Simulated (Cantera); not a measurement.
What does this Cantera script print?

```python
import numpy as np
import cantera as ct

gas_names = [...]  # 151 gases of nasa_gas.yaml made of C, H, N, O, Si
cond_names = """
    C(gr) C6H6(L) C7H8(L) C8H18(L),n-octa H2O(s) H2O(L) Si(cr) Si(L) SiC(b) SiO2(Lqz) SiO2(hqz) SiO2(L)
    Si2N2O(s) Si3N4(a)
""".split()


# ... load() reads the species with a 1 bar reference pressure and builds the phases ...
atoms = {
    'TEOS': {'Si': 1, 'C': 8, 'H': 20, 'O': 4},
    'NO': {'N': 1, 'O': 1},
}
top_T = {'C(gr)': 4500, 'SiC(b)': 3050, 'Si2N2O(s)': 2100, 'Si3N4(a)': 2400}  # K; cautious upper limits of use, not melting points


# ... equilibrate(T, P, feed) seeds the gas with the atoms and calls Mixture.equilibrate('TP', solver="vcs", rtol=1e-11, max_steps=5000) ...
results = []
P = 81  # Pa
for T in [823, 898, 973, 1048, 1123, 1198, 1273, 1348, 1423, 1498, 1573, 1648]:
    for m in [0.35, 0.47, 0.64, 0.87, 1.2, 1.6, 2.2, 3, 4.1, 5.5, 7.5]:
        feed = {'TEOS': 1, 'NO': m}  # mol
        mix = equilibrate(T, P, feed)
        results.append((T, P, feed, dict(zip(mix.species_names, mix.species_moles))))

for T, P, feed, n in results:
    print(f"{T:7g} {feed['NO']:10.4g}  " + (" + ".join(c for c in cond_names if n.get(c, 0) > 1e-12) or "gas only"))
```

Result:

```
    823       0.35  C(gr) + SiO2(Lqz)
    823       0.47  C(gr) + SiO2(Lqz)
    823       0.64  C(gr) + SiO2(Lqz)
    823       0.87  C(gr) + SiO2(Lqz)
    823        1.2  C(gr) + SiO2(Lqz)
    823        1.6  C(gr) + SiO2(Lqz)
    823        2.2  C(gr) + SiO2(Lqz)
    823          3  C(gr) + SiO2(Lqz)
    823        4.1  C(gr) + SiO2(Lqz)
    823        5.5  C(gr) + SiO2(Lqz)
    823        7.5  SiO2(Lqz)
    898       0.35  C(gr) + SiO2(hqz)
    898       0.47  C(gr) + SiO2(hqz)
    898       0.64  C(gr) + SiO2(hqz)
    898       0.87  C(gr) + SiO2(hqz)
    898        1.2  C(gr) + SiO2(hqz)
    898        1.6  C(gr) + SiO2(hqz)
    898        2.2  C(gr) + SiO2(hqz)
    898          3  C(gr) + SiO2(hqz)
    898        4.1  C(gr) + SiO2(hqz)
    898        5.5  C(gr) + SiO2(hqz)
    898        7.5  SiO2(hqz)
    973       0.35  C(gr) + SiO2(hqz)
    973       0.47  C(gr) + SiO2(hqz)
    973       0.64  C(gr) + SiO2(hqz)
    973       0.87  C(gr) + SiO2(hqz)
    973        1.2  C(gr) + SiO2(hqz)
    973        1.6  C(gr) + SiO2(hqz)
    973        2.2  C(gr) + SiO2(hqz)
    973          3  C(gr) + SiO2(hqz)
    973        4.1  C(gr) + SiO2(hqz)
    973        5.5  C(gr) + SiO2(hqz)
    973        7.5  SiO2(hqz)
   1048       0.35  C(gr) + SiO2(hqz)
   1048       0.47  C(gr) + SiO2(hqz)
   1048       0.64  C(gr) + SiO2(hqz)
   1048       0.87  C(gr) + SiO2(hqz)
   1048        1.2  C(gr) + SiO2(hqz)
   1048        1.6  C(gr) + SiO2(hqz)
   1048        2.2  C(gr) + SiO2(hqz)
   1048          3  C(gr) + SiO2(hqz)
   1048        4.1  C(gr) + SiO2(hqz)
   1048        5.5  C(gr) + SiO2(hqz)
   1048        7.5  SiO2(hqz)
   1123       0.35  C(gr) + SiO2(hqz)
   1123       0.47  C(gr) + SiO2(hqz)
   1123       0.64  C(gr) + SiO2(hqz)
   1123       0.87  C(gr) + SiO2(hqz)
   1123        1.2  C(gr) + SiO2(hqz)
   1123        1.6  C(gr) + SiO2(hqz)
   1123        2.2  C(gr) + SiO2(hqz)
   1123          3  C(gr) + SiO2(hqz)
   1123        4.1  C(gr) + SiO2(hqz)
   1123        5.5  C(gr) + SiO2(hqz)
   1123        7.5  SiO2(hqz)
   1198       0.35  C(gr) + SiO2(hqz) + Si2N2O(s)
   1198       0.47  C(gr) + SiO2(hqz) + Si2N2O(s)
   1198       0.64  C(gr) + SiO2(hqz) + Si2N2O(s)
   1198       0.87  C(gr) + SiO2(hqz) + Si2N2O(s)
   1198        1.2  C(gr) + SiO2(hqz) + Si2N2O(s)
   1198        1.6  C(gr) + Si2N2O(s)
   1198        2.2  C(gr) + Si2N2O(s)
   1198          3  C(gr) + Si2N2O(s)
   1198        4.1  C(gr) + Si2N2O(s)
   1198        5.5  SiO2(hqz) + Si2N2O(s)
   1198        7.5  SiO2(hqz)
   1273       0.35  C(gr) + SiC(b) + Si2N2O(s)
   1273       0.47  C(gr) + SiC(b) + Si2N2O(s)
   1273       0.64  C(gr) + SiC(b) + Si2N2O(s)
   1273       0.87  C(gr) + SiC(b) + Si2N2O(s)
   1273        1.2  C(gr) + Si2N2O(s)
   1273        1.6  C(gr) + Si2N2O(s)
   1273        2.2  C(gr) + Si2N2O(s)
   1273          3  C(gr) + Si2N2O(s)
   1273        4.1  C(gr) + Si2N2O(s)
   1273        5.5  SiO2(hqz) + Si2N2O(s)
   1273        7.5  SiO2(hqz)
   1348       0.35  C(gr) + SiC(b)
   1348       0.47  C(gr) + SiC(b)
   1348       0.64  C(gr) + SiC(b)
   1348       0.87  C(gr) + SiC(b)
   1348        1.2  C(gr) + SiC(b) + Si2N2O(s)
   1348        1.6  C(gr) + SiC(b) + Si2N2O(s)
   1348        2.2  C(gr) + Si2N2O(s)
   1348          3  C(gr) + Si2N2O(s)
   1348        4.1  C(gr) + Si2N2O(s)
   1348        5.5  SiO2(hqz) + Si2N2O(s)
   1348        7.5  SiO2(hqz)
   1423       0.35  C(gr) + SiC(b)
   1423       0.47  C(gr) + SiC(b)
   1423       0.64  C(gr) + SiC(b)
   1423       0.87  C(gr) + SiC(b)
   1423        1.2  C(gr) + SiC(b)
   1423        1.6  C(gr) + SiC(b)
   1423        2.2  C(gr) + SiC(b)
   1423          3  C(gr) + SiC(b)
   1423        4.1  SiC(b) + Si2N2O(s)
   1423        5.5  SiO2(hqz) + Si2N2O(s)
   1423        7.5  SiO2(hqz)
   1498       0.35  C(gr) + SiC(b)
   1498       0.47  C(gr) + SiC(b)
   1498       0.64  C(gr) + SiC(b)
   1498       0.87  C(gr) + SiC(b)
   1498        1.2  C(gr) + SiC(b)
   1498        1.6  C(gr) + SiC(b)
   1498        2.2  C(gr) + SiC(b)
   1498          3  C(gr) + SiC(b)
   1498        4.1  SiC(b) + Si2N2O(s)
   1498        5.5  SiO2(hqz)
   1498        7.5  SiO2(hqz)
   1573       0.35  C(gr) + SiC(b)
   1573       0.47  C(gr) + SiC(b)
   1573       0.64  C(gr) + SiC(b)
   1573       0.87  C(gr) + SiC(b)
   1573        1.2  C(gr) + SiC(b)
   1573        1.6  C(gr) + SiC(b)
   1573        2.2  C(gr) + SiC(b)
   1573          3  C(gr) + SiC(b)
   1573        4.1  SiC(b)
   1573        5.5  SiO2(hqz)
   1573        7.5  SiO2(hqz)
   1648       0.35  C(gr) + SiC(b)
   1648       0.47  C(gr) + SiC(b)
   1648       0.64  C(gr) + SiC(b)
   1648       0.87  C(gr) + SiC(b)
   1648        1.2  C(gr) + SiC(b)
   1648        1.6  C(gr) + SiC(b)
   1648        2.2  C(gr) + SiC(b)
   1648          3  C(gr) + SiC(b)
   1648        4.1  SiC(b)
   1648        5.5  SiO2(hqz)
   1648        7.5  SiO2(hqz)
```

These are equilibrium values from Cantera (NASA tables, ideal gas, pure condensed phases), not measurements of a reactor. The feed counts by its element totals alone. Mutual solubility and eutectic melting of coexisting phases are not modelled. The tables hold silica as quartz up to 1696 K and as liquid above; real silica turns to tridymite and cristobalite and melts near 1996 K.
